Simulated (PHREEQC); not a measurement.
2.1 mol of Pyrite (FeS2) reacts with 1 kg of water holding 0.026 mol/kgw CO2 at 25 °C by the database's rate law, with log area 1.9 (m² per mol), exponents 0.67, 0.5 (O2) and -0.11 (H+). O2 is buffered at 0.21 atm. No CO2 enters from the air. Solids allowed: Fe(OH)3(a). Others were left out.

Base run: PHREEQC, ion-association model, phreeqc.dat. Each further column changes one thing. The table gives pH.

| time (s) | base | surface area ten times larger |
|---|---|---|
| 40000 | 2.79 | 2.12 |
| 63400 | 2.66 | 1.98 |
| 100000 | 2.53 | 1.85 |
| 252000 | 2.25 | 1.60 |
| 400000 | 2.12 | 1.49 |
| 634000 | 1.98 | 1.38 |
| 1590000 | 1.72 | 1.15 |
| 2520000 | 1.60 | 1.02 |
| 4000000 | 1.49 | 0.88 |
| 6340000 | 1.38 | 0.72 |
| 1.00e7 | 1.27 | 0.57 |
| 2.52e7 | 1.02 | 0.34 |
| 4.00e7 | 0.88 | 0.30 |

The ionic strength passes 0.7 mol/kgw, the rough limit of the ion-association models, in part of: base; surface area ten times larger.
